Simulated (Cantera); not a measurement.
A perfectly stirred reactor is fed with C2H6 : O2 : N2 = 1 : 3.5 : 13.2 (molar parts), equivalence ratio 1.0, at 9.10 bar; it is adiabatic with a 575 K inlet, and is followed from long to short residence time, starting on the burning branch (τ in s: 0.2, 0.062, 0.019, 0.006, 0.0019, 0.00058, 0.00018, 5.6e-05, 1.7e-05).

Cantera simulation using GRI-Mech 3.0 (53 species, 325 reactions); the numbers are that mechanism's predictions, not measurements.

Task: What does this change do: pressure from 9.10 bar to 5.20 bar?

Result: 
```tsv
quantity	before	after
blow-out, bracketed by the residence times tried	burning at 17.0 µs, the shortest tried	burning at 17.0 µs, the shortest tried
x(C2H6) at τ = 0.200 s	1.10e-8	1.66e-8
x(O2) at τ = 0.200 s	0.00543	0.00623
x(H2O) at τ = 0.200 s	0.158	0.157
x(HO2) at τ = 0.200 s	1.78e-6	1.64e-6
x(CH3) at τ = 0.200 s	1.04e-7	1.53e-7
x(C2H6) at τ = 1.90 ms	1.11e-6	1.65e-6
x(O2) at τ = 1.90 ms	0.00800	0.00985
x(H2O) at τ = 1.90 ms	0.156	0.154
x(HO2) at τ = 1.90 ms	3.03e-6	3.13e-6
x(CH3) at τ = 1.90 ms	7.14e-6	8.81e-6
```
